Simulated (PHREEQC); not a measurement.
PHREEQC input (ion-association model, phreeqc.dat):

```
SOLUTION 1
  temp 40
  units mol/kgw
  pH 7 charge
  Cl 0.0004
  S(6) 0.0039
  Mn(2) 0.0021
  Mg 0.0018
END
```

Output (species under 1e-12 mol/kgw left out):

```
Initial solution 1.

-----------------------------Solution composition------------------------------

	Elements           Molality       Moles

	Cl                4.000e-04   4.000e-04
	Mg                1.800e-03   1.800e-03
	Mn(2)             2.100e-03   2.100e-03
	S(6)              3.900e-03   3.900e-03

----------------------------Description of solution----------------------------

                                       pH  =   3.540      Charge balance
                                       pe  =   4.000
    Specific Conductance (µS/cm,  40°C)  = 1075
                        Density (g/cm³)  =   0.99275
                               Volume (L)  =   1.00786
                        Activity of water  =   1.000
                 Ionic strength (mol/kgw)  =   1.197e-02
                       Mass of water (kg)  =   1.000e+00
                 Total alkalinity (eq/kg)  =  -4.000e-04
                       Temperature (°C)  =  40.00
                  Electrical balance (eq)  =   3.660e-14
 Percent error, 100*(Cat-|An|)/(Cat+|An|)  =   0.00
                               Iterations  =   7
                                  Total H  = 1.110128e+02
                                  Total O  = 5.552182e+01

----------------------------Distribution of species----------------------------

                                               Log       Log       Log    mole V
   Species          Molality    Activity  Molality  Activity     Gamma  cm³/mol

   H+              3.189e-04   2.887e-04    -3.496    -3.540    -0.043      0.00
   OH-             1.140e-10   1.014e-10    -9.943    -9.994    -0.051     -3.69
   H2O             5.551e+01   9.999e-01     1.744    -0.000     0.000     18.16
Cl            4.000e-04
   Cl-             3.983e-04   3.546e-04    -3.400    -3.450    -0.050     18.37
   MnCl+           1.723e-06   1.540e-06    -5.764    -5.812    -0.049     -0.32
   MnCl2           2.377e-10   2.384e-10    -9.624    -9.623     0.001     70.76
Mg            1.800e-03
   Mg+2            1.287e-03   8.332e-04    -2.890    -3.079    -0.189    -22.11
   MgSO4           5.128e-04   5.142e-04    -3.290    -3.289     0.001      6.30
   MgOH+           4.234e-11   3.805e-11   -10.373   -10.420    -0.046     (0)
Mn(2)         2.100e-03
   Mn+2            1.646e-03   1.066e-03    -2.784    -2.972    -0.188    -19.65
   MnSO4           4.526e-04   4.538e-04    -3.344    -3.343     0.001     17.09
   MnCl+           1.723e-06   1.540e-06    -5.764    -5.812    -0.049     -0.32
   MnOH+           3.401e-10   3.041e-10    -9.468    -9.517    -0.049     (0)
   MnCl2           2.377e-10   2.384e-10    -9.624    -9.623     0.001     70.76
S(6)          3.900e-03
   SO4-2           2.854e-03   1.823e-03    -2.545    -2.739    -0.195     16.11
   MgSO4           5.128e-04   5.142e-04    -3.290    -3.289     0.001      6.30
   MnSO4           4.526e-04   4.538e-04    -3.344    -3.343     0.001     17.09
   HSO4-           8.108e-05   7.229e-05    -4.091    -4.141    -0.050     41.09

------------------------------Saturation indices-------------------------------

  Phase               SI** log IAP   log K(313 K,   1 atm)

  H2(g)           -15.16    -18.29   -3.13  H2
  H2O(g)           -1.14     -0.00    1.14  H2O
  Hausmannite     -30.10     27.40   57.50  Mn3O4
  Manganite       -13.69     11.65   25.34  MnOOH
  O2(g)           -48.20    -51.19   -2.98  O2
  Pyrochroite     -11.09      4.11   15.20  Mn(OH)2
  Pyrolusite      -19.91     19.19   39.09  MnO2:H2O

**For a gas, SI = log10(fugacity). Fugacity = pressure * phi / 1 atm.
  For ideal gases, phi = 1.
```

This is a speciation only: nothing precipitates in the calculation. Constants without temperature data keep their 25 °C values here. Rows of some solids may be left out of the saturation table. The pe isn't typed and stays at its default of 4, so the indices of metals, sulfur and redox gases mean little. Solids whose constants lack an enthalpy keep their 25 °C log K in the table.
